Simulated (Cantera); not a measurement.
An adiabatic, constant-pressure homogeneous reactor starts with C₂H₄ : O₂ : N₂ = 1 : 4.92 : 18.5 (molar parts), at 1625 K and 7280 Torr.

Detailed kinetics in Cantera: GRI-Mech 3.0 (53 species, 325 reactions). GRI-Mech 3.0 was tuned for natural gas; its chemistry of ethylene as a main component is partial and can be far from experiment.

Question: Predict: time of steepest temperature rise; temperature at 2.00 s; equilibrium temperature; x(O₂) at 2.00 s; x(N₂O) at 2.00 s; x(OH) at 2.00 s; x(NO₂) at 2.00 s.

Answer: 
| Property | Result |
|---|---|
| time of steepest temperature rise | 3.52 µs |
| temperature at 2.00 s | 2773 K |
| equilibrium temperature | 2773 K |
| x(O₂) at 2.00 s | 0.0696 (gas-phase equilibrium 0.0696) |
| x(N₂O) at 2.00 s | 3.34e-6 (gas-phase equilibrium 3.34e-6) |
| x(OH) at 2.00 s | 0.0115 (gas-phase equilibrium 0.0115) |
| x(NO₂) at 2.00 s | 2.44e-5 (gas-phase equilibrium 2.44e-5) |
